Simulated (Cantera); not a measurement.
A freely propagating, adiabatic, planar premixed flame of 7.56 % C2H4, 17.5 % O2, 75.0 % N2, unburnt at 675 K and 9.87 atm; multicomponent+Soret transport, grid criteria slope 0.08 and curve 0.16, no radiation.

Detailed kinetics in Cantera: GRI-Mech 3.0 (53 species, 325 reactions). GRI-Mech 3.0 was tuned for natural gas; its chemistry of ethylene as a main component is partial and can be far from experiment. Burning velocities carry a grid error of a few per cent, more on coarse grids.

Q: Predict: laminar burning velocity; thermal thickness; peak x(CH3); peak x(C2H6).

A: 
| Quantity | Result |
|---|---|
| laminar burning velocity | 185 cm/s |
| thermal thickness | 0.0300 mm |
| peak x(CH3) | 0.00116 |
| peak x(C2H6) | 0.000259 |
